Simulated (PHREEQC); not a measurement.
Part of a PHREEQC output (ion-association model, phreeqc.dat) (species under 1e-09 mol/kgw left out):

```
Initial solution 1.

-----------------------------Solution composition------------------------------

	Elements           Molality       Moles

	Cl                2.900e-04   2.900e-04
	F                 3.220e-01   3.220e-01
	N(-3)             1.500e-01   1.500e-01

----------------------------Description of solution----------------------------

                                       pH  =   3.265      Charge balance
                                       pe  =   4.000
    Specific Conductance (µS/cm,  65°C)  = 27512
                        Density (g/cm³)  =   0.98410
                               Volume (L)  =   1.02531
                        Activity of water  =   0.993
                 Ionic strength (mol/kgw)  =   1.507e-01
                       Mass of water (kg)  =   1.000e+00
                 Total alkalinity (eq/kg)  =  -1.723e-01
                       Temperature (°C)  =  65.00
                  Electrical balance (eq)  =  -8.777e-13
 Percent error, 100*(Cat-|An|)/(Cat+|An|)  =  -0.00
                               Iterations  =   8
                                  Total H  = 1.117847e+02
                                  Total O  = 5.550622e+01

----------------------------Distribution of species----------------------------

                                               Log       Log       Log    mole V
   Species          Molality    Activity  Molality  Activity     Gamma  cm³/mol

   H+              6.821e-04   5.435e-04    -3.166    -3.265    -0.099      0.00
   H2O             5.551e+01   9.928e-01     1.744    -0.003     0.000     18.37
Cl            2.900e-04
   Cl-             2.900e-04   2.087e-04    -3.538    -3.681    -0.143     18.39
F             3.220e-01
   HF              1.199e-01   1.242e-01    -0.921    -0.906     0.015     13.65
   F-              9.870e-02   7.033e-02    -1.006    -1.153    -0.147     -1.49
   HF2-            5.169e-02   3.837e-02    -1.287    -1.416    -0.129     23.05
N(-3)         1.500e-01
   NH4+            1.500e-01   1.034e-01    -0.824    -0.986    -0.162     18.52
   NH3             1.248e-06   1.292e-06    -5.904    -5.889     0.015     24.73

------------------------------Saturation indices-------------------------------

  Phase               SI** log IAP   log K(338 K,   1 atm)

  H2(g)           -14.69    -17.83   -3.14  H2
  H2O(g)           -0.61     -0.00    0.61  H2O
  NH3(g)           -6.97     -5.89    1.08  NH3
  O2(g)           -42.26    -45.34   -3.08  O2

**For a gas, SI = log10(fugacity). Fugacity = pressure * phi / 1 atm.
  For ideal gases, phi = 1.
```

### Question
What share of the F does its main species hold, and what mean charge does dissolved F carry?

### Answer
HF holds 37 % of the F; over all its species the charge per F is -0.47.

This is a speciation only: nothing precipitates in the calculation. Constants without temperature data keep their 25 °C values here. Rows of some solids may be left out of the saturation table. The pe isn't typed and stays at its default of 4, so the indices of metals, sulfur and redox gases mean little. The printed conductance leaves out ions that have no diffusion coefficient in the database. Solids whose constants lack an enthalpy keep their 25 °C log K in the table.
